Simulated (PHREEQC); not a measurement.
Model water analysis in mmol/kgw, 25 °C, pH 6.7: Na 87.8; K 1.57; Ca 2.97; Mg 5.8; Cl 95.2; S(6) 7; Alkalinity (meq/kgw) 0.000186; Li 0.388; Br 0.207; Sr 0.253.

Valence states are taken as typed.

Equilibrium calculation in PHREEQC: Pitzer model, pitzer.dat.

Each row changes one thing in this solution. This is a speciation only: nothing precipitates in the calculation.

```csv
case,HCO3- (mol/kgw),CO2 (mol/kgw),HSO4- (mol/kgw),MgOH+ (mol/kgw),SI of Celestite (SrSO4),SI of Gypsum (CaSO4:2H2O)
as made,3.96e-7,1.43e-7,4.59e-8,1.76e-8,-0.16,-1.16
Mg from 5.8 to 17.4 mmol/kgw,3.55e-7,?,4.06e-8,5.15e-8,-0.24,-1.23
pH from 6.7 to 7.2 at the same alkalinity,3.39e-9,?,1.45e-8,5.57e-8,-0.16,-1.16
Cl from 95.2 to 190 mmol/kgw,?,?,3.92e-8,1.66e-8,?,-1.24
```

Problem. What belongs in the gaps?

Solution. 
- Mg from 5.8 to 17.4 mmol/kgw, CO2 (mol/kgw): 1.21e-7
- pH from 6.7 to 7.2 at the same alkalinity, CO2 (mol/kgw): 3.86e-10
- Cl from 95.2 to 190 mmol/kgw, HCO3- (mol/kgw): 3.88e-7
- Cl from 95.2 to 190 mmol/kgw, CO2 (mol/kgw): 1.32e-7
- Cl from 95.2 to 190 mmol/kgw, SI of Celestite (SrSO4): -0.23
